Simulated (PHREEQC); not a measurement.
Part of a PHREEQC output (ion-association model, wateq4f.dat) (species under 1e-09 mol/kgw left out):

```
Initial solution 1.

-----------------------------Solution composition------------------------------

	Elements           Molality       Moles

	B                 1.400e-03   1.400e-03
	Cl                2.500e-03   2.500e-03
	Na                1.620e-02   1.620e-02
	P                 1.300e-02   1.300e-02

----------------------------Description of solution----------------------------

                                       pH  =   5.851      Charge balance
                                       pe  =   4.000
                        Activity of water  =   0.999
                 Ionic strength (mol/kgw)  =   1.688e-02
                       Mass of water (kg)  =   1.000e+00
                 Total alkalinity (eq/kg)  =   7.000e-04
                       Temperature (°C)  =   4.00
                  Electrical balance (eq)  =  -2.853e-15
 Percent error, 100*(Cat-|An|)/(Cat+|An|)  =  -0.00
                               Iterations  =   8
                                  Total H  = 1.110419e+02
                                  Total O  = 5.556242e+01

----------------------------Distribution of species----------------------------

                                               Log       Log       Log    mole V
   Species          Molality    Activity  Molality  Activity     Gamma  cm³/mol

   H+              1.567e-06   1.408e-06    -5.805    -5.851    -0.046      0.00
   OH-             1.360e-09   1.196e-09    -8.866    -8.922    -0.056     (0)
   H2O             5.551e+01   9.994e-01     1.744    -0.000     0.000     18.02
B             1.400e-03
   H3BO3           1.400e-03   1.405e-03    -2.854    -2.852     0.002     (0)
   H2BO3-          4.344e-07   3.801e-07    -6.362    -6.420    -0.058     (0)
Cl            2.500e-03
   Cl-             2.500e-03   2.200e-03    -2.602    -2.658    -0.056     (0)
Na            1.620e-02
   Na+             1.619e-02   1.431e-02    -1.791    -1.844    -0.054     (0)
   NaHPO4-         1.332e-05   1.181e-05    -4.875    -4.928    -0.052     (0)
P             1.300e-02
   H2PO4-          1.230e-02   1.090e-02    -1.910    -1.962    -0.052     (0)
   HPO4-2          6.895e-04   4.235e-04    -3.161    -3.373    -0.212     (0)
   NaHPO4-         1.332e-05   1.181e-05    -4.875    -4.928    -0.052     (0)
   H3PO4           1.720e-06   1.727e-06    -5.764    -5.763     0.002     (0)

------------------------------Saturation indices-------------------------------

  Phase               SI** log IAP   log K(277 K,   1 atm)

  H2(g)           -19.70    -22.75   -3.05  H2
  H2O(g)           -2.09     -0.00    2.09  H2O
  Halite           -6.03     -4.50    1.53  NaCl
  O2(g)           -51.46    -54.16   -2.70  O2

**For a gas, SI = log10(fugacity). Fugacity = pressure * phi / 1 atm.
  For ideal gases, phi = 1.
```

Question: What share of the P does its main species hold, and what mean charge does dissolved P carry?

Answer: H2PO4- holds 95 % of the P; over all its species the charge per P is -1.05.

Precipitation was switched off in this run. Complexes and solids missing from the database can't appear. H3PO4, which wateq4f.dat lacks, is added to it with the constant of phreeqc.dat. Constants without temperature data keep their 25 °C values here. Rows of some solids may be left out of the saturation table. The pe isn't typed and stays at its default of 4, so the indices of metals, sulfur and redox gases mean little. Solids whose constants lack an enthalpy keep their 25 °C log K in the table.
